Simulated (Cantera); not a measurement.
What does this Cantera script print?

```python
import numpy as np
import cantera as ct

gas_names = """
    H2O VO2 OH H2 O2
""".split()
cond_names = """
    V(cr) V(L) V2O4(I) V2O4(II) V2O4(L) V2O3(s) V2O3(L) VO(s) VO(L)
""".split()


# ... load() reads the species with a 1 bar reference pressure and builds the phases ...
species = {s.name: s for s in load("nasa_gas.yaml", gas_names) + load("nasa_condensed.yaml", cond_names)}
# Each term lists the table entries of one substance; the one whose range holds T is used.
reactions = {
    '2 H2O(g) + VO2(g) = V + 4 OH(g)':
        [(-2, ['H2O']), (-1, ['VO2']), (1, ['V(cr)', 'V(L)']), (4, ['OH'])],
    'V2O4 + H2(g) = H2O(g) + V2O3':
        [(-1, ['V2O4(I)', 'V2O4(II)', 'V2O4(L)']), (-1, ['H2']), (1, ['H2O']), (1, ['V2O3(s)', 'V2O3(L)'])],
    'O2(g) + 2 VO = V2O4':
        [(-1, ['O2']), (-2, ['VO(s)', 'VO(L)']), (1, ['V2O4(I)', 'V2O4(II)', 'V2O4(L)'])],
}


def pick(names, T):
    return next(species[n] for n in names if species[n].thermo.min_temp <= T <= species[n].thermo.max_temp)


results = []
for label, terms in reactions.items():
    print(label)
    print("     T/K   dH/kJ  dS/(J/K)   dG/kJ   log10 K")
    for T in [300, 1100, 1125, 1150, 1175, 1200, 1225, 1250, 1275, 1300]:
        used = [(nu, pick(names, T)) for nu, names in terms]
        dH = sum(nu * s.thermo.h(T) for nu, s in used) / 1e6
        dS = sum(nu * s.thermo.s(T) for nu, s in used) / 1e3
        dG = dH - T * dS / 1e3
        logK = -dG * 1e6 / (ct.gas_constant * T * np.log(10))
        results.append((label, T, dH, dS, dG, logK, [s.name for _, s in used]))
        print(f"{T:8g} {dH:8.1f} {dS:8.1f} {dG:8.1f} {logK:8.2f}")
```

It prints:

```
2 H2O(g) + VO2(g) = V + 4 OH(g)
     T/K   dH/kJ  dS/(J/K)   dG/kJ   log10 K
     300    873.7    121.2    837.4  -145.80
    1100    889.8    150.1    724.7   -34.41
    1125    890.2    150.4    720.9   -33.47
    1150    890.6    150.8    717.2   -32.57
    1175    890.9    151.1    713.4   -31.71
    1200    891.3    151.4    709.6   -30.89
    1225    891.6    151.7    705.8   -30.10
    1250    892.0    152.0    702.0   -29.34
    1275    892.3    152.2    698.2   -28.61
    1300    892.7    152.5    694.4   -27.90
V2O4 + H2(g) = H2O(g) + V2O3
     T/K   dH/kJ  dS/(J/K)   dG/kJ   log10 K
     300    -33.4     52.8    -49.3     8.58
    1100    -52.6     10.1    -63.7     3.02
    1125    -52.8      9.9    -63.9     2.97
    1150    -53.1      9.7    -64.2     2.91
    1175    -53.3      9.5    -64.4     2.86
    1200    -53.5      9.3    -64.6     2.81
    1225    -53.7      9.1    -64.9     2.77
    1250    -53.9      8.9    -65.1     2.72
    1275    -54.1      8.8    -65.3     2.68
    1300    -54.3      8.6    -65.5     2.63
O2(g) + 2 VO = V2O4
     T/K   dH/kJ  dS/(J/K)   dG/kJ   log10 K
     300   -563.6   -179.8   -509.7    88.75
    1100   -549.5   -145.4   -389.5    18.50
    1125   -549.4   -145.3   -385.9    17.92
    1150   -549.3   -145.2   -382.3    17.36
    1175   -549.2   -145.2   -378.6    16.83
    1200   -549.2   -145.1   -375.0    16.32
    1225   -549.1   -145.1   -371.4    15.84
    1250   -549.1   -145.0   -367.8    15.37
    1275   -549.0   -145.0   -364.1    14.92
    1300   -549.0   -145.0   -360.5    14.49
```

Standard-state values (1 bar) from the NASA 1993 polynomials, evaluated with Cantera. VO: taken at fixed stoichiometry. Condensed species are held in their standard states even where they would react or evaporate.
